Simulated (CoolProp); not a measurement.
A simple Rankine cycle with acetone: condensing at 324.15 K, boiler at 3.06 MPa, turbine inlet 549 K, turbine efficiency 0.6, pump efficiency 0.8, no recuperator. Each further row changes one setting.

Model: reference Helmholtz-energy equation of state, Lemmon 2006, in CoolProp. It is a short technical equation, of lower accuracy than the large ones.

```
case                             thermal efficiency (%)  net work (kJ/kg)  heat in (kJ/kg)  turbine exit temperature (K)  volume ratio over the turbine
-------------------------------  ----------------------  ----------------  ---------------  ----------------------------  -----------------------------
as stated                                          15.3               126              829                         446.1                           36.7
condensing temperature 316.15 K                    16.1               136              [?]                           [?]                            [?]
boiler pressure 2.14 MPa                           14.2               [?]              852                           [?]                           24.5
turbine efficiency 0.5                              [?]               105              829                         458.6                           37.8
```

Complete the blanks.


- condensing temperature 316.15 K, heat in (kJ/kg): 847
- condensing temperature 316.15 K, turbine exit temperature (K): 440.1
- condensing temperature 316.15 K, volume ratio over the turbine: 48.7
- boiler pressure 2.14 MPa, net work (kJ/kg): 121
- boiler pressure 2.14 MPa, turbine exit temperature (K): 461.9
- turbine efficiency 0.5, thermal efficiency (%): 12.6
